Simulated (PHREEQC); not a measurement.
## Acid mine or pickling water: speciation

Synthetic water in mmol/kgw, 25 °C, pH 3.46, pe 12.3:

```csv
constituent,mmol/kgw
Na,4.36
K,0.354
Ca,0.422
Mg,1.76
Cl,2.58
S(6),3.61
O(0) (counted as O atoms),0.156
Fe(3),0.0229
Ni,0.0126
Ba,0.02
```

Valence states are taken as typed.

Equilibrium calculation in PHREEQC: ion-association model, wateq4f.dat.

This is a speciation only: nothing precipitates in the calculation.

Predict the ionic strength, charge-balance error.

ionic strength 0.0134 mol/kgw; charge-balance error -0.9 %.

In which forms is Fe present?

FeOH+2 39 %, FeSO4+ 31 %, Fe(OH)2+ 26 %, Fe+3 3.3 %, Fe(SO4)2- 1.3 % of the Fe.

The solution is supersaturated, for example in Barite, Jarosite-K, so a real one may precipitate; this is no full list. Species that the database lacks are ignored.
